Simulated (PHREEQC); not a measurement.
Part of a PHREEQC output (Pitzer model, pitzer.dat) (species under 1e-09 mol/kgw left out):

```
Initial solution 1.

-----------------------------Solution composition------------------------------

	Elements           Molality       Moles

	C(4)              2.000e-01   2.000e-01
	Mg                2.000e+00   2.000e+00
	Na                2.000e-01   2.000e-01
	S(6)              2.000e+00   2.000e+00

----------------------------Description of solution----------------------------

                                       pH  =   6.546      Charge balance
                                       pe  =   4.000
    Specific Conductance (µS/cm,  26°C)  = 43187
                        Density (g/cm³)  =   1.21546
                               Volume (L)  =   1.03448
                        Activity of water  =   0.948
                 Ionic strength (mol/kgw)  =   8.198e+00
                       Mass of water (kg)  =   1.000e+00
                 Total alkalinity (eq/kg)  =   2.000e-01
                       Total CO2 (mol/kg)  =   2.000e-01
                       Temperature (°C)  =  26.00
                  Electrical balance (eq)  =   4.258e-11
 Percent error, 100*(Cat-|An|)/(Cat+|An|)  =   0.00
                               Iterations  =  22
                         Gamma iterations  =   6
                      Osmotic coefficient  =   0.67577
                         Density of water  =   0.99678
                                  Total H  = 1.111938e+02
                                  Total O  = 6.409689e+01

----------------------------Distribution of species----------------------------

                                                    MacInnes  MacInnes
                                MacInnes       Log       Log       Log    mole V
   Species          Molality    Activity  Molality  Activity     Gamma  cm³/mol

   OH-             3.780e-07   3.642e-08    -6.423    -7.439    -1.016      7.56
   H+              2.697e-07   2.842e-07    -6.569    -6.546     0.023      0.00
   H2O             5.551e+01   9.479e-01     1.744    -0.023     0.000     18.07
C(4)          2.000e-01
   HCO3-           1.813e-01   4.135e-02    -0.741    -1.383    -0.642     40.88
   CO2             9.329e-03   2.689e-02    -2.030    -1.570     0.460     34.48
   CO3-2           6.514e-03   6.796e-06    -2.186    -5.168    -2.982     11.47
   MgCO3           2.810e-03   2.810e-03    -2.551    -2.551     0.000    -17.09
Mg            2.000e+00
   Mg+2            1.997e+00   4.809e-01     0.300    -0.318    -0.618    -16.84
   MgCO3           2.810e-03   2.810e-03    -2.551    -2.551     0.000    -17.09
   MgOH+           5.696e-06   2.716e-06    -5.244    -5.566    -0.322     (0)
Na            2.000e-01
   Na+             2.000e-01   1.711e-01    -0.699    -0.767    -0.068      1.71
S(6)          2.000e+00
   SO4-2           2.000e+00   1.776e-02     0.301    -1.751    -2.052     28.39
   HSO4-           5.848e-07   4.943e-07    -6.233    -6.306    -0.073     42.31

------------------------------Saturation indices-------------------------------

  Phase               SI** log IAP   log K(299 K,   1 atm)

  Brucite          -4.33    -15.20  -10.87  Mg(OH)2
  Burkeite        -12.50    -13.27   -0.77  Na6CO3(SO4)2
  CO2(g)           -0.09     -1.57   -1.48  CO2
  Epsomite         -0.39     -2.23   -1.84  MgSO4:7H2O
  H2O(g)           -1.50     -0.02    1.48  H2O
  Hexahydrite      -0.64     -2.21   -1.57  MgSO4:6H2O
  Kieserite        -1.81     -2.09   -0.28  MgSO4:H2O
  Leonhardite      -1.27     -2.16   -0.89  MgSO4:4H2O
  Magnesite         2.35     -5.49   -7.84  MgCO3
  Mirabilite       -2.32     -3.52   -1.20  Na2SO4:10H2O
  Nahcolite        -1.74    -12.48  -10.74  NaHCO3
  Natron           -6.11     -6.93   -0.82  Na2CO3:10H2O
  Pentahydrite     -0.90     -2.18   -1.28  MgSO4:5H2O
  Thenardite       -2.98     -3.28   -0.31  Na2SO4
  Trona            -7.84    -19.23  -11.38  Na3H(CO3)2:2H2O

**For a gas, SI = log10(fugacity). Fugacity = pressure * phi / 1 atm.
  For ideal gases, phi = 1.
```

Q: What share of the C does its main species hold, and what mean charge does dissolved C carry?

A: HCO3- holds 91 % of the C; over all its species the charge per C is -0.97.

Precipitation was switched off in this run. Examples of supersaturated solids here: Magnesite (slow to form). Others may be too. In brines, pH and single-ion activities rest on the MacInnes convention. Rows of some solids may be left out of the saturation table. The pe isn't typed and stays at its default of 4, so the indices of metals, sulfur and redox gases mean little.
